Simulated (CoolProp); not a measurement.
A single-stage vapour-compression cycle with the fluid: evaporating at 283.15 K (dew point), condensing at 342.15 K (bubble point), superheat 10 K, subcooling 0 K, compressor efficiency 0.85, no pressure losses. The same conditions are run with several fluids, on thermodynamics alone (safety and materials aside).

Computed with CoolProp (reference Helmholtz-energy equation of state of each fluid (isopentane: Lemmon 2006; 1-butene: Lemmon 2005; propyne: Polt 1992; R365MFC: Lemmon 2016; n-perfluorobutane: Gao 2022; R1336mzz(Z): McLinden 2020)). The equations of Platzer and Polt are older, rougher fits.

```
fluid              cooling COP  pressure ratio  discharge temperature (K)  refrigerating effect (kJ/kg)  volumetric capacity (kJ/m³)
-----------------  -----------  --------------  -------------------------  ----------------------------  ---------------------------
isopentane                3.07            6.64                      343.0                           234                          371
1-butene                  3.06            5.12                      355.9                           250                         1120
propyne                   3.15            4.80                      377.3                           353                         2300
R365MFC                   3.02            8.67                      342.2                           129                          236
n-perfluorobutane         1.85            5.59                      342.2                          32.6                          543
R1336mzz(Z)               2.98            8.09                      342.2                           110                          297
```

The compression ends wet for: R365MFC; n-perfluorobutane; R1336mzz(Z).
